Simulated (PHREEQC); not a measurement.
Predominance of Ca at 25 °C: total Ca 1e-05 mol/kgw, S(6) 0.0031, in an inert sodium salt; pH is set by adding NaOH or an inert acid, and the ionic strength runs from 0.022 to 0.44 mol/kgw over the map. No CO2 enters from the air. The second axis is log10 of total P in mol/kgw; Ca is present as Ca, under 0.21 atm of O2. Solids allowed: Gypsum, Portlandite, Hydroxyapatite. Others were left out.  Each point names the form that holds most of the Ca.

The numbers come from PHREEQC with the ion-association model, wateq4f.dat.

```
log total P | pH from 2 to 12 in steps of 0.62
  -1.2 | a  a  a  a  a  a  a  a  d  d  d  c  c  c  c  c  c
 -1.53 | a  a  a  a  a  a  a  a  d  d  d  b  b  c  c  c  c
 -1.87 | a  a  a  a  a  a  a  a  a  d  d  b  b  b  c  c  c
  -2.2 | a  a  a  a  a  a  a  a  a  a  a  b  b  b  b  c  c
 -2.53 | a  a  a  a  a  a  a  a  a  a  a  b  b  b  b  b  b
 -2.87 | a  a  a  a  a  a  a  a  a  a  a  b  b  b  b  b  b
  -3.2 | a  a  a  a  a  a  a  a  a  a  a  b  b  b  b  b  b
 -3.53 | a  a  a  a  a  a  a  a  a  a  a  a  b  b  b  b  b
 -3.87 | a  a  a  a  a  a  a  a  a  a  a  a  b  b  b  b  b
  -4.2 | a  a  a  a  a  a  a  a  a  a  a  a  a  b  b  b  b
 -4.53 | a  a  a  a  a  a  a  a  a  a  a  a  a  b  b  b  b
 -4.87 | a  a  a  a  a  a  a  a  a  a  a  a  a  b  b  b  b
  -5.2 | a  a  a  a  a  a  a  a  a  a  a  a  a  a  b  b  b
```

Key: a = Ca+2, b = Hydroxyapatite (solid), c = CaPO4-, d = CaHPO4 (aq).

Phases and species missing from the database can't appear, and slow reactions may keep a real system off this map. H3PO4, which wateq4f.dat lacks, is added to it with the constant of phreeqc.dat.
